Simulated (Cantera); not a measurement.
Si2H6 + H2O (silicon oxide and oxynitride deposition)

Feed: 1 mol Si2H6, a varied amount of H2O, equilibrated at 34.0 Pa.

These are equilibrium values from Cantera (NASA tables, ideal gas, pure condensed phases), not measurements of a reactor. Candidate condensed phases: H2O, Si, SiO2; 18 gas species. The feed counts by its element totals alone. Mutual solubility and eutectic melting of coexisting phases are not modelled. The tables hold silica as quartz up to 1696 K and as liquid above; real silica turns to tridymite and cristobalite and melts near 1996 K. Equilibrium is a limit: real reactors are often held back by kinetics, nucleation or transport.

Stable condensed phases:

```
T in °C \ n(H2O) in mol
         2.2 2.7 3.3   4 4.9   6 7.3 8.9  11  13
   1477    A   A   A   A   A   A   A   A   A   A
   1427    A   A   A   A   A   A   A   A   A   A
   1377    A   A   A   A   A   A   A   A   A   A
   1327    A   A   A   A   A   A   A   A   A   A
   1277    A   A   A   A   A   A   A   A   A   A
   1227    A   A   A   A   A   A   A   A   A   A
   1177    A   A   A   A   A   A   A   A   A   A
   1127    B   A   A   A   A   A   A   A   A   A
   1077    B   B   B   A   A   A   A   A   A   A
   1027    B   B   B   A   A   A   A   A   A   A
    977    B   B   B   A   A   A   A   A   A   A
    927    B   B   B   A   A   A   A   A   A   A
```

A: SiO2; B: Si + SiO2.
